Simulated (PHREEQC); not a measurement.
0.05 mol of Celestite (SrSO4) is brought to equilibrium with 1 kg of water holding 0.01 mol NaCl, at 25 °C, the pH being set by adding NaOH or HCl. O2 is buffered at 0.21 atm. CO2 from the air is kept out. The run lets Celestite precipitate or redissolve, and no other solid.

All values are PHREEQC results (ion-association model, phreeqc.dat), not measurements.

Question: Predict dissolved Sr (mol/kgw), dissolved S (mol/kgw) at pH = 3, 6.12, 11.75, 12.38.

Answer: 
```
pH     dissolved Sr (mol/kgw)  dissolved S (mol/kgw)
-----  ----------------------  ---------------------
3                    0.000825               0.000825
6.12                 0.000787               0.000787
11.75                0.000868               0.000868
12.38                 0.00109                0.00109
```
